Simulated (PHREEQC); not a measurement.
PHREEQC input (ion-association model, wateq4f.dat):

```
SOLUTION 1
  temp 25
  units mol/kgw
  pH 7 charge
  Cl 0.102
  Cu(2) 0.051
  B 0.024
  F 0.096
END
```

Output (species under 1e-12 mol/kgw left out):

```
Initial solution 1.

-----------------------------Solution composition------------------------------

	Elements           Molality       Moles

	B                 2.400e-02   2.400e-02
	Cl                1.020e-01   1.020e-01
	Cu(2)             5.100e-02   5.100e-02
	F                 9.600e-02   9.600e-02

----------------------------Description of solution----------------------------

                                       pH  =   1.737      Charge balance
                                       pe  =   4.000
                        Activity of water  =   0.997
                 Ionic strength (mol/kgw)  =   1.668e-01
                       Mass of water (kg)  =   1.000e+00
                 Total alkalinity (eq/kg)  =  -9.600e-02
                       Temperature (°C)  =  25.00
                  Electrical balance (eq)  =   4.773e-13
 Percent error, 100*(Cat-|An|)/(Cat+|An|)  =   0.00
                               Iterations  =  12
                                  Total H  = 1.110497e+02
                                  Total O  = 5.551286e+01

----------------------------Distribution of species----------------------------

                                               Log       Log       Log    mole V
   Species          Molality    Activity  Molality  Activity     Gamma  cm³/mol

   H+              2.275e-02   1.830e-02    -1.643    -1.737    -0.094      0.00
   H2O             5.551e+01   9.965e-01     1.744    -0.002     0.000     18.07
B             2.400e-02
   BF4-            2.107e-02   1.471e-02    -1.676    -1.832    -0.156     (0)
   H3BO3           1.774e-03   1.843e-03    -2.751    -2.734     0.017     (0)
   BF3OH-          9.822e-04   6.858e-04    -3.008    -3.164    -0.156     (0)
   BF2(OH)2-       1.701e-04   1.188e-04    -3.769    -3.925    -0.156     (0)
   BF(OH)3-        3.013e-07   2.104e-07    -6.521    -6.677    -0.156     (0)
   H2BO3-          8.299e-11   5.795e-11   -10.081   -10.237    -0.156     (0)
Cl            1.020e-01
   Cl-             9.758e-02   7.082e-02    -1.011    -1.150    -0.139     (0)
   CuCl+           4.191e-03   3.067e-03    -2.378    -2.513    -0.136     (0)
   CuCl2           1.123e-04   1.167e-04    -3.950    -3.933     0.017     (0)
   CuCl3-          4.005e-08   2.931e-08    -7.397    -7.533    -0.136     (0)
   CuCl4-2         3.280e-11   1.040e-11   -10.484   -10.983    -0.499     (0)
Cu(2)         5.100e-02
   Cu+2            4.659e-02   1.609e-02    -1.332    -1.793    -0.462     (0)
   CuCl+           4.191e-03   3.067e-03    -2.378    -2.513    -0.136     (0)
   CuCl2           1.123e-04   1.167e-04    -3.950    -3.933     0.017     (0)
   CuF+            1.113e-04   8.397e-05    -3.954    -4.076    -0.122     (0)
   CuCl3-          4.005e-08   2.931e-08    -7.397    -7.533    -0.136     (0)
   CuOH+           1.197e-08   8.761e-09    -7.922    -8.057    -0.136     (0)
   Cu2(OH)2+2      1.037e-10   3.359e-11    -9.984   -10.474    -0.490     (0)
   CuCl4-2         3.280e-11   1.040e-11   -10.484   -10.983    -0.499     (0)
F             9.600e-02
   BF4-            2.107e-02   1.471e-02    -1.676    -1.832    -0.156     (0)
   HF              7.575e-03   7.872e-03    -2.121    -2.104     0.017     (0)
   BF3OH-          9.822e-04   6.858e-04    -3.008    -3.164    -0.156     (0)
   F-              3.974e-04   2.867e-04    -3.401    -3.543    -0.142     (0)
   BF2(OH)2-       1.701e-04   1.188e-04    -3.769    -3.925    -0.156     (0)
   H2F2            1.554e-04   1.615e-04    -3.809    -3.792     0.017     (0)
   CuF+            1.113e-04   8.397e-05    -3.954    -4.076    -0.122     (0)
   HF2-            1.200e-05   8.661e-06    -4.921    -5.062    -0.142     (0)
   BF(OH)3-        3.013e-07   2.104e-07    -6.521    -6.677    -0.156     (0)

------------------------------Saturation indices-------------------------------

  Phase               SI** log IAP   log K(298 K,   1 atm)

  Atacamite        -6.87      0.47    7.34  Cu2(OH)3Cl
  Cu(OH)2          -6.96      1.68    8.64  Cu(OH)2
  CuF2             -8.26     -8.88   -0.62  CuF2
  CuF2:2H2O        -4.33     -8.88   -4.55  CuF2:2H2O
  H2(g)           -11.47    -14.62   -3.15  H2
  H2O(g)           -1.51     -0.00    1.51  H2O
  Melanothallite   -7.82     -4.09    3.73  CuCl2
  O2(g)           -60.24    -63.13   -2.89  O2
  Tenorite         -5.94      1.68    7.62  CuO

**For a gas, SI = log10(fugacity). Fugacity = pressure * phi / 1 atm.
  For ideal gases, phi = 1.
```

No solid was allowed to form. Real BF4- forms and hydrolyses slowly; the run takes it at equilibrium. Rows of some solids may be left out of the saturation table. The pe isn't typed and stays at its default of 4, so the indices of metals, sulfur and redox gases mean little.
